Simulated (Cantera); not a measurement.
Mixture: C2H4 : O2 : N2 = 1 : 2.31 : 8.68 (molar parts), at 3750 Torr, adiabatic and at constant volume. Ignition delay is the time to a rise of 400 K.

Model: GRI-Mech 3.0 (53 species, 325 reactions), integrated in Cantera. GRI-Mech 3.0 was tuned for natural gas; its chemistry of ethylene as a main component is partial and can be far from experiment. Where the delays flatten at high temperature, the 400 K rule measures the pace of heat release, not the induction time.

What does this change do: pressure from 3750 Torr to 9000 Torr?


```tsv
quantity	before	after
delay at 1198 K	0.813 ms	1.03 ms
delay at 1298 K	79.6 µs	0.103 ms
delay at 1398 K	16.9 µs	15.7 µs
delay at 1498 K	7.63 µs	4.72 µs
delay at 1598 K	4.57 µs	2.39 µs
apparent activation energy between 1548 and 1648 K	93 kJ/mol	120 kJ/mol
```
The pressure lies above the range GRI-Mech 3.0 was tuned for (to about 10 atm).

What does this change do: pressure from 3750 Torr to 16500 Torr?


| quantity | before | after |
|---|---|---|
| delay at 1198 K | 0.813 ms | 1.03 ms |
| delay at 1298 K | 79.6 µs | 0.122 ms |
| delay at 1398 K | 16.9 µs | 18.4 µs |
| delay at 1498 K | 7.63 µs | 4.17 µs |
| delay at 1598 K | 4.57 µs | 1.70 µs |
| apparent activation energy between 1548 and 1648 K | 93 kJ/mol | 150 kJ/mol |
The pressure lies above the range GRI-Mech 3.0 was tuned for (to about 10 atm).

What does this change do: constant pressure in place of constant volume?


```csv
quantity,before,after
delay at 1198 K,0.813 ms,0.816 ms
delay at 1298 K,79.6 µs,80.9 µs
delay at 1398 K,16.9 µs,17.6 µs
delay at 1498 K,7.63 µs,8.08 µs
delay at 1598 K,4.57 µs,4.89 µs
apparent activation energy between 1548 and 1648 K,93 kJ/mol,91 kJ/mol
```
